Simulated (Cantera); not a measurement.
Feed: 1 mol TEOS, a varied amount of H2O, 2.6 mol H2, at 240 Pa.

Points: T (K) = 548, 648, 748, 848, 948, 1048, 1148, 1248, 1348, 1448, 1548, 1648; n(H2O) (mol) = 0.15, 0.2, 0.25, 0.32, 0.42, 0.54, 0.69, 0.89, 1.1, 1.5, 1.9, 2.5, 3.2.

Cantera's Mixture.equilibrate('TP', solver="vcs", rtol=1e-11, max_steps=5000) on the NASA tables stopped like this:

```
ERROR: FAILURE its = 5001!

*******************************************************************************
CanteraError thrown by MultiPhase::equilibrate:
VCS solver failed. Return code: -1
*******************************************************************************
```

Task: What got this run through?

Result: This is not unique; one that fits is The failure is numerical, not chemical. The same input converged with solver="gibbs", rtol=1e-10, max_steps=50000, and the result passed a check of the equilibrium conditions:
```
    548       0.15  C(gr) + SiO2(Lqz)
    548        0.2  C(gr) + SiO2(Lqz)
    548       0.25  C(gr) + SiO2(Lqz)
    548       0.32  C(gr) + SiO2(Lqz)
    548       0.42  C(gr) + SiO2(Lqz)
    548       0.54  C(gr) + SiO2(Lqz)
    548       0.69  C(gr) + SiO2(Lqz)
    548       0.89  C(gr) + SiO2(Lqz)
    548        1.1  C(gr) + SiO2(Lqz)
    548        1.5  C(gr) + SiO2(Lqz)
    548        1.9  C(gr) + SiO2(Lqz)
    548        2.5  C(gr) + SiO2(Lqz)
    548        3.2  C(gr) + SiO2(Lqz)
    648       0.15  C(gr) + SiO2(Lqz)
    648        0.2  C(gr) + SiO2(Lqz)
    648       0.25  C(gr) + SiO2(Lqz)
    648       0.32  C(gr) + SiO2(Lqz)
    648       0.42  C(gr) + SiO2(Lqz)
    648       0.54  C(gr) + SiO2(Lqz)
    648       0.69  C(gr) + SiO2(Lqz)
    648       0.89  C(gr) + SiO2(Lqz)
    648        1.1  C(gr) + SiO2(Lqz)
    648        1.5  C(gr) + SiO2(Lqz)
    648        1.9  C(gr) + SiO2(Lqz)
    648        2.5  C(gr) + SiO2(Lqz)
    648        3.2  C(gr) + SiO2(Lqz)
    748       0.15  C(gr) + SiO2(Lqz)
    748        0.2  C(gr) + SiO2(Lqz)
    748       0.25  C(gr) + SiO2(Lqz)
    748       0.32  C(gr) + SiO2(Lqz)
    748       0.42  C(gr) + SiO2(Lqz)
    748       0.54  C(gr) + SiO2(Lqz)
    748       0.69  C(gr) + SiO2(Lqz)
    748       0.89  C(gr) + SiO2(Lqz)
    748        1.1  C(gr) + SiO2(Lqz)
    748        1.5  C(gr) + SiO2(Lqz)
    748        1.9  C(gr) + SiO2(Lqz)
    748        2.5  C(gr) + SiO2(Lqz)
    748        3.2  C(gr) + SiO2(Lqz)
    848       0.15  C(gr) + SiO2(hqz)
    848        0.2  C(gr) + SiO2(hqz)
    848       0.25  C(gr) + SiO2(hqz)
    848       0.32  C(gr) + SiO2(hqz)
    848       0.42  C(gr) + SiO2(hqz)
    848       0.54  C(gr) + SiO2(hqz)
    848       0.69  C(gr) + SiO2(hqz)
    848       0.89  C(gr) + SiO2(hqz)
    848        1.1  C(gr) + SiO2(hqz)
    848        1.5  C(gr) + SiO2(hqz)
    848        1.9  C(gr) + SiO2(hqz)
    848        2.5  C(gr) + SiO2(hqz)
    848        3.2  C(gr) + SiO2(hqz)
    948       0.15  C(gr) + SiO2(hqz)
    948        0.2  C(gr) + SiO2(hqz)
    948       0.25  C(gr) + SiO2(hqz)
    948       0.32  C(gr) + SiO2(hqz)
    948       0.42  C(gr) + SiO2(hqz)
    948       0.54  C(gr) + SiO2(hqz)
    948       0.69  C(gr) + SiO2(hqz)
    948       0.89  C(gr) + SiO2(hqz)
    948        1.1  C(gr) + SiO2(hqz)
    948        1.5  C(gr) + SiO2(hqz)
    948        1.9  C(gr) + SiO2(hqz)
    948        2.5  C(gr) + SiO2(hqz)
    948        3.2  C(gr) + SiO2(hqz)
   1048       0.15  C(gr) + SiO2(hqz)
   1048        0.2  C(gr) + SiO2(hqz)
   1048       0.25  C(gr) + SiO2(hqz)
   1048       0.32  C(gr) + SiO2(hqz)
   1048       0.42  C(gr) + SiO2(hqz)
   1048       0.54  C(gr) + SiO2(hqz)
   1048       0.69  C(gr) + SiO2(hqz)
   1048       0.89  C(gr) + SiO2(hqz)
   1048        1.1  C(gr) + SiO2(hqz)
   1048        1.5  C(gr) + SiO2(hqz)
   1048        1.9  C(gr) + SiO2(hqz)
   1048        2.5  C(gr) + SiO2(hqz)
   1048        3.2  C(gr) + SiO2(hqz)
   1148       0.15  C(gr) + SiO2(hqz)
   1148        0.2  C(gr) + SiO2(hqz)
   1148       0.25  C(gr) + SiO2(hqz)
   1148       0.32  C(gr) + SiO2(hqz)
   1148       0.42  C(gr) + SiO2(hqz)
   1148       0.54  C(gr) + SiO2(hqz)
   1148       0.69  C(gr) + SiO2(hqz)
   1148       0.89  C(gr) + SiO2(hqz)
   1148        1.1  C(gr) + SiO2(hqz)
   1148        1.5  C(gr) + SiO2(hqz)
   1148        1.9  C(gr) + SiO2(hqz)
   1148        2.5  C(gr) + SiO2(hqz)
   1148        3.2  C(gr) + SiO2(hqz)
   1248       0.15  C(gr) + SiO2(hqz)
   1248        0.2  C(gr) + SiO2(hqz)
   1248       0.25  C(gr) + SiO2(hqz)
   1248       0.32  C(gr) + SiO2(hqz)
   1248       0.42  C(gr) + SiO2(hqz)
   1248       0.54  C(gr) + SiO2(hqz)
   1248       0.69  C(gr) + SiO2(hqz)
   1248       0.89  C(gr) + SiO2(hqz)
   1248        1.1  C(gr) + SiO2(hqz)
   1248        1.5  C(gr) + SiO2(hqz)
   1248        1.9  C(gr) + SiO2(hqz)
   1248        2.5  C(gr) + SiO2(hqz)
   1248        3.2  C(gr) + SiO2(hqz)
   1348       0.15  C(gr) + SiC(b)
   1348        0.2  C(gr) + SiC(b)
   1348       0.25  C(gr) + SiC(b)
   1348       0.32  C(gr) + SiC(b)
   1348       0.42  C(gr) + SiC(b)
   1348       0.54  C(gr) + SiC(b)
   1348       0.69  C(gr) + SiC(b)
   1348       0.89  C(gr) + SiC(b)
   1348        1.1  C(gr) + SiC(b)
   1348        1.5  C(gr) + SiC(b)
   1348        1.9  C(gr) + SiC(b)
   1348        2.5  C(gr) + SiC(b)
   1348        3.2  SiC(b) + SiO2(hqz)
   1448       0.15  C(gr) + SiC(b)
   1448        0.2  C(gr) + SiC(b)
   1448       0.25  C(gr) + SiC(b)
   1448       0.32  C(gr) + SiC(b)
   1448       0.42  C(gr) + SiC(b)
   1448       0.54  C(gr) + SiC(b)
   1448       0.69  C(gr) + SiC(b)
   1448       0.89  C(gr) + SiC(b)
   1448        1.1  C(gr) + SiC(b)
   1448        1.5  C(gr) + SiC(b)
   1448        1.9  C(gr) + SiC(b)
   1448        2.5  C(gr) + SiC(b)
   1448        3.2  SiC(b)
   1548       0.15  C(gr) + SiC(b)
   1548        0.2  C(gr) + SiC(b)
   1548       0.25  C(gr) + SiC(b)
   1548       0.32  C(gr) + SiC(b)
```

The gas is ideal and each condensed phase is pure. The feed counts by its element totals alone. Mutual solubility and eutectic melting of coexisting phases are not modelled. The tables hold silica as quartz up to 1696 K and as liquid above; real silica turns to tridymite and cristobalite and melts near 1996 K.
